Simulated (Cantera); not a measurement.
A perfectly stirred reactor is fed with 8.34 % C₂H₄, 19.3 % O₂, 72.4 % N₂, equivalence ratio 1.3, at 2700 Torr; it is adiabatic with a 300 K inlet, and is followed from long to short residence time, starting on the burning branch (τ in s: 0.45, 0.19, 0.08, 0.034, 0.014, 0.0061, 0.0026, 0.0011, 0.00046, 0.0002, 8.3e-05).

Model: GRI-Mech 3.0 (53 species, 325 reactions), integrated in Cantera. GRI-Mech 3.0 was tuned for natural gas; its chemistry of ethylene as a main component is partial and can be far from experiment.

One state of this run: T (K) = 2300; x C₂H₄ = 7.15e-6; x O₂ = 0.000450; x CO₂ = 0.0737; x CH₂CO = 1.73e-6; x HO₂ = 2.81e-7; x C₂H = 2.65e-7; x H₂O = 0.129. x: mole fraction; the columns are a selection and need not sum to one.

Q: Which value of τ (s) does it belong to?
(A) 0.0061
(B) 0.45
(C) 0.00046
(D) 0.014

A: A, 0.0061
